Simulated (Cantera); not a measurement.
## Stirred combustor or abatement burner

A perfectly stirred reactor is fed with 2.97 % C2H6, 20.4 % O2, 76.6 % N2, at 1.01 bar; it is adiabatic with a 425 K inlet, and is followed from long to short residence time, starting on the burning branch (τ in s: 0.21, 0.079, 0.03, 0.011, 0.0043, 0.0016, 0.00063, 0.00024, 9e-05, 3.4e-05, 1.3e-05, 4.9e-06).

Model: GRI-Mech 3.0 (53 species, 325 reactions), integrated in Cantera.

| τ (s) | T (K) | x C2H6 | x O2 | x C2H2 | x CO2 | x OH | x H | x HCN |
|---|---|---|---|---|---|---|---|---|
| 0.21 | 1621 | 1.38e-6 | 0.0983 | 1.26e-6 | 0.0583 | 0.000623 | 6.82e-6 | 1.20e-9 |
| 0.079 | 1617 | 2.61e-6 | 0.0983 | 1.62e-6 | 0.0581 | 0.000836 | 1.71e-5 | 1.63e-9 |
| 0.030 | 1611 | 4.90e-6 | 0.0984 | 1.94e-6 | 0.0576 | 0.00110 | 4.17e-5 | 2.01e-9 |
| 0.011 | 1601 | 9.47e-6 | 0.0987 | 2.19e-6 | 0.0568 | 0.00143 | 0.000100 | 2.65e-9 |
| 0.0043 | 1583 | 1.81e-5 | 0.0992 | 2.34e-6 | 0.0552 | 0.00175 | 0.000213 | 4.25e-9 |
| 0.0016 | 1550 | 3.89e-5 | 0.101 | 2.51e-6 | 0.0520 | 0.00201 | 0.000422 | 8.77e-9 |
| 0.00063 | 1489 | 0.000103 | 0.104 | 3.42e-6 | 0.0450 | 0.00191 | 0.000640 | 1.92e-8 |
| 0.00024 | 425 | 0.0297 | 0.204 | <1e-12 | <1e-12 | <1e-12 | <1e-12 | <1e-12 |
| 9.0e-5 | 425 | 0.0297 | 0.204 | <1e-12 | <1e-12 | <1e-12 | <1e-12 | <1e-12 |
| 3.4e-5 | 425 | 0.0297 | 0.204 | <1e-12 | <1e-12 | <1e-12 | <1e-12 | <1e-12 |
| 1.3e-5 | 425 | 0.0297 | 0.204 | <1e-12 | <1e-12 | <1e-12 | <1e-12 | <1e-12 |
| 4.9e-6 | 425 | 0.0297 | 0.204 | <1e-12 | <1e-12 | <1e-12 | <1e-12 | <1e-12 |
x: mole fraction; the columns are a selection and need not sum to one.
